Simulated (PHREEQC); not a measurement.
Part of a PHREEQC output (ion-association model, phreeqc.dat) (species under 1e-09 mol/kgw left out):

```
Initial solution 1.

-----------------------------Solution composition------------------------------

	Elements           Molality       Moles

	B                 2.000e-03   2.000e-03
	Cl                4.300e-04   4.300e-04
	Cu(2)             5.600e-02   5.600e-02
	N(5)              1.120e-01   1.120e-01

----------------------------Description of solution----------------------------

                                       pH  =   3.459      Charge balance
                                       pe  =   4.000
    Specific Conductance (µS/cm,  20°C)  = 9347
                        Density (g/cm³)  =   1.00689
                               Volume (L)  =   1.00373
                        Activity of water  =   0.997
                 Ionic strength (mol/kgw)  =   1.684e-01
                       Mass of water (kg)  =   1.000e+00
                 Total alkalinity (eq/kg)  =  -4.300e-04
                       Temperature (°C)  =  20.00
                  Electrical balance (eq)  =   1.899e-10
 Percent error, 100*(Cat-|An|)/(Cat+|An|)  =   0.00
                               Iterations  =   9
                                  Total H  = 1.110189e+02
                                  Total O  = 5.584822e+01

----------------------------Distribution of species----------------------------

                                               Log       Log       Log    mole V
   Species          Molality    Activity  Molality  Activity     Gamma  cm³/mol

   H+              4.313e-04   3.474e-04    -3.365    -3.459    -0.094      0.00
   H2O             5.551e+01   9.971e-01     1.744    -0.001     0.000     18.05
B             2.000e-03
   H3BO3           2.000e-03   2.079e-03    -2.699    -2.682     0.017     38.83
   H2BO3-          4.153e-09   3.138e-09    -8.382    -8.503    -0.122     (0)
Cl            4.300e-04
   Cl-             4.132e-04   3.017e-04    -3.384    -3.520    -0.137     18.24
   CuCl+           1.679e-05   1.230e-05    -4.775    -4.910    -0.135      2.45
   CuCl2           1.815e-09   1.887e-09    -8.741    -8.724     0.017     24.79
Cu(2)         5.600e-02
   Cu+2            5.598e-02   1.944e-02    -1.252    -1.711    -0.459    -25.80
   CuCl+           1.679e-05   1.230e-05    -4.775    -4.910    -0.135      2.45
   CuOH+           7.611e-07   5.578e-07    -6.119    -6.254    -0.135     (0)
   Cu2(OH)2+2      2.519e-07   8.217e-08    -6.599    -7.085    -0.486     (0)
   Cu(OH)2         3.217e-09   3.345e-09    -8.492    -8.476     0.017     (0)
   CuCl2           1.815e-09   1.887e-09    -8.741    -8.724     0.017     24.79
N(5)          1.120e-01
   NO3-            1.120e-01   7.968e-02    -0.951    -1.099    -0.148     29.34

------------------------------Saturation indices-------------------------------

  Phase               SI** log IAP   log K(293 K,   1 atm)

  H2(g)           -14.96    -18.05   -3.09  H2
  H2O(g)           -1.63     -0.00    1.63  H2O
  O2(g)           -55.08    -57.93   -2.85  O2

**For a gas, SI = log10(fugacity). Fugacity = pressure * phi / 1 atm.
  For ideal gases, phi = 1.
```

**Question.** What share of the Cl does its main species hold, and what mean charge does dissolved Cl carry?

**Answer.** Cl- holds 96 % of the Cl; over all its species the charge per Cl is -0.92.

This is a speciation only: nothing precipitates in the calculation. Species that the database lacks are ignored. Rows of some solids may be left out of the saturation table. The pe isn't typed and stays at its default of 4, so the indices of metals, sulfur and redox gases mean little.
